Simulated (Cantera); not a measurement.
An adiabatic, constant-pressure homogeneous reactor starts with 10.1 % C2H4, 18.9 % O2, 71.0 % N2, at 1175 K and 500000 Pa.

Computed with Cantera and GRI-Mech 3.0 (53 species, 325 reactions). GRI-Mech 3.0 was tuned for natural gas; its chemistry of ethylene as a main component is partial and can be far from experiment.

One state of this run: T (K) = 2764; x C2H4 = <1e-12; x O2 = 0.000257; x HCN = 1.51e-7; x CH2O = 1.71e-8; x CO = 0.141. x: mole fraction; the columns are a selection and need not sum to one.

### Question
Which value of t (s) does it belong to?
A. 0.000700
B. 7.00e-6
C. 0.0151
D. 3.25e-5

### Answer
C, 0.0151
